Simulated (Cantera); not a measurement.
A Cantera script and what it prints.

```python
import numpy as np
import cantera as ct

gas_names = [...]  # 109 gases of nasa_gas.yaml made of C, Cl, H, Si
cond_names = """
    C(gr) C6H6(L) C7H8(L) C8H18(L),n-octa Si(cr) Si(L) SiC(b)
""".split()


# ... load() reads the species with a 1 bar reference pressure and builds the phases ...
atoms = {
    '(CH3)2SiCl2': {'C': 2, 'H': 6, 'Si': 1, 'CL': 2},
    'H2': {'H': 2},
}
top_T = {'C(gr)': 4500, 'SiC(b)': 3050}  # K; cautious upper limits of use, not melting points


# ... equilibrate(T, P, feed) seeds the gas with the atoms and calls Mixture.equilibrate('TP', solver="vcs", rtol=1e-11, max_steps=5000) ...
results = []
P = 300  # Pa
for T in [1625, 1700, 1775, 1850, 1925, 2000, 2075, 2150, 2225, 2300, 2375]:
    for m in [49, 82, 140, 230, 380, 640, 1100]:
        feed = {'(CH3)2SiCl2': 1, 'H2': m}  # mol
        mix = equilibrate(T, P, feed)
        results.append((T, P, feed, dict(zip(mix.species_names, mix.species_moles))))

for T, P, feed, n in results:
    print(f"{T:7g} {feed['H2']:10.4g}  " + (" + ".join(c for c in cond_names if n.get(c, 0) > 1e-12) or "gas only"))
```

Result:

```
   1625         49  C(gr) + SiC(b)
   1625         82  C(gr) + SiC(b)
   1625        140  C(gr) + SiC(b)
   1625        230  C(gr) + SiC(b)
   1625        380  C(gr) + SiC(b)
   1625        640  C(gr) + SiC(b)
   1625       1100  C(gr) + SiC(b)
   1700         49  C(gr) + SiC(b)
   1700         82  C(gr) + SiC(b)
   1700        140  C(gr) + SiC(b)
   1700        230  C(gr) + SiC(b)
   1700        380  C(gr) + SiC(b)
   1700        640  C(gr) + SiC(b)
   1700       1100  C(gr) + SiC(b)
   1775         49  C(gr) + SiC(b)
   1775         82  C(gr) + SiC(b)
   1775        140  C(gr) + SiC(b)
   1775        230  C(gr) + SiC(b)
   1775        380  C(gr) + SiC(b)
   1775        640  C(gr) + SiC(b)
   1775       1100  C(gr) + SiC(b)
   1850         49  C(gr) + SiC(b)
   1850         82  C(gr) + SiC(b)
   1850        140  C(gr) + SiC(b)
   1850        230  C(gr) + SiC(b)
   1850        380  C(gr) + SiC(b)
   1850        640  C(gr) + SiC(b)
   1850       1100  C(gr) + SiC(b)
   1925         49  C(gr) + SiC(b)
   1925         82  C(gr) + SiC(b)
   1925        140  C(gr) + SiC(b)
   1925        230  C(gr) + SiC(b)
   1925        380  C(gr) + SiC(b)
   1925        640  C(gr) + SiC(b)
   1925       1100  C(gr) + SiC(b)
   2000         49  C(gr) + SiC(b)
   2000         82  C(gr) + SiC(b)
   2000        140  C(gr) + SiC(b)
   2000        230  C(gr) + SiC(b)
   2000        380  C(gr) + SiC(b)
   2000        640  C(gr) + SiC(b)
   2000       1100  C(gr)
   2075         49  C(gr) + SiC(b)
   2075         82  C(gr) + SiC(b)
   2075        140  C(gr) + SiC(b)
   2075        230  C(gr) + SiC(b)
   2075        380  C(gr)
   2075        640  C(gr)
   2075       1100  gas only
   2150         49  C(gr) + SiC(b)
   2150         82  C(gr) + SiC(b)
   2150        140  C(gr)
   2150        230  C(gr)
   2150        380  C(gr)
   2150        640  gas only
   2150       1100  gas only
   2225         49  C(gr)
   2225         82  C(gr)
   2225        140  C(gr)
   2225        230  C(gr)
   2225        380  gas only
   2225        640  gas only
   2225       1100  gas only
   2300         49  C(gr)
   2300         82  C(gr)
   2300        140  C(gr)
   2300        230  gas only
   2300        380  gas only
   2300        640  gas only
   2300       1100  gas only
   2375         49  C(gr)
   2375         82  C(gr)
   2375        140  C(gr)
   2375        230  gas only
   2375        380  gas only
   2375        640  gas only
   2375       1100  gas only
```

Equilibrium computed with Cantera from the NASA thermochemical tables; the gas is ideal and each condensed phase is pure. The feed counts by its element totals alone. The tables' values for SiCl3 are old estimates.
